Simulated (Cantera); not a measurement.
Standard-state values (1 bar) from the NASA 1993 polynomials, evaluated with Cantera. Values are per mole of reaction as written; species without (g) are pure solids or liquids, kept so even where they would boil at 1 bar.

Task: Between 300 and 2225 K, where is each reaction favourable under standard conditions?
- 3 Ba + 2 NF3(g) ⇌ 3 BaF2 + N2(g)

Result: 
- 3 Ba + 2 NF3(g) ⇌ 3 BaF2 + N2(g): ΔG° is -3294 kJ at 300 K and -2976 kJ at 2225 K; it stays negative (K > 1). ΔH° is -3196 kJ and ΔS° -99 J/K at 2225 K.
